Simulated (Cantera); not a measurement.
Standard-state values (1 bar) from the NASA 1993 polynomials, evaluated with Cantera. Values are per mole of reaction as written; species without (g) are pure solids or liquids, kept so even where they would boil at 1 bar.

N2(g) + 2 ZrO2(g) = 2 Zr + 2 NO2(g)

```csv
T (K),ΔH° (kJ),ΔS° (J/K),ΔG° (kJ),log10 K
598,642.6,-177.0,748.5,-65.38
648,643.2,-176.1,757.3,-61.04
698,[?],[?],[?],[?]
748,[?],[?],[?],[?]
798,[?],[?],[?],[?]
848,646.2,-172.1,792.1,-48.79
898,[?],[?],[?],[?]
948,648.2,-169.9,809.2,-44.59
998,649.3,-168.7,817.7,-42.80
1048,650.5,-167.6,826.1,-41.17
1098,651.7,-166.4,834.4,-39.70
```

**Question.** What belongs in the gaps?

**Answer.** 
- 698, ΔH° (kJ): 643.8
- 698, ΔS° (J/K): -175.2
- 698, ΔG° (kJ): 766.1
- 698, log10 K: -57.33
- 748, ΔH° (kJ): 644.5
- 748, ΔS° (J/K): -174.2
- 748, ΔG° (kJ): 774.8
- 748, log10 K: -54.11
- 798, ΔH° (kJ): 645.3
- 798, ΔS° (J/K): -173.1
- 798, ΔG° (kJ): 783.5
- 798, log10 K: -51.28
- 898, ΔH° (kJ): 647.2
- 898, ΔS° (J/K): -171.0
- 898, ΔG° (kJ): 800.7
- 898, log10 K: -46.57
